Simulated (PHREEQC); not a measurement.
2.3 g of hydrous ferric oxide (600 m²/g; 0.2 weak and 0.005 strong sites per Fe, Dzombak-Morel constants, diffuse double layer) in 1 kg of water with 0.001 mol/kgw of an inert sodium salt and 0.013 mol/kgw BaCl2, at 25 °C; the pH is set by adding NaOH or the inert anion's acid. Oxygen is held at 0.21 atm. The system is closed to CO2. Nothing may precipitate in this run.

Base run: PHREEQC, ion-association model, wateq4f.dat. Each further column changes one thing. The table gives surface charge σ (C/m²).

```tsv
pH	base	background salt from 0.001 to 0.0001 mol/kgw	oxide from 2.3 to 12 g/kgw	0.015 mol/kgw CdCl2 added
4	0.286	0.285	0.295	0.305
5.33	0.138	0.137	0.142	0.160
6	0.084	0.084	0.086	0.102
7.33	0.023	0.023	0.023	0.081
8.67	-0.004	-0.004	-0.005	0.081
10	-0.006	-0.006	-0.014	0.062
10.67	-0.007	-0.006	-0.019	0.043
12	-0.008	-0.008	-0.027	0.007
```

 In at least one series the solution becomes supersaturated in solids that the run did not let form, among them Cd(OH)2, CdOHCl.
